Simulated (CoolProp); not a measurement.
A single-stage vapour-compression cycle with R1234ze(E): evaporating at 254.15 K (dew point), condensing at 295.15 K (bubble point), superheat 2 K, subcooling 2 K, compressor efficiency 0.6, no pressure losses. Each further row changes one setting.

Values from CoolProp's reference Helmholtz-energy equation of state, Thol 2016.

```
case                              cooling COP  pressure ratio  discharge temperature (K)  refrigerating effect (kJ/kg)  volumetric capacity (kJ/m³)
--------------------------------  -----------  --------------  -------------------------  ----------------------------  ---------------------------
as stated                                3.12            4.49                      316.3                           146                          823
evaporating temperature 259.15 K         3.71            3.63                      313.3                           149                         1030
condensing temperature 290.15 K          3.66            3.84                      309.9                           152                          861
subcooling 7 K                           3.27            4.49                      316.3                           152                          861
superheat 12 K                           3.15            4.49                      327.2                           154                          833
compressor efficiency 0.5                2.60            4.49                      326.0                           146                          823
```
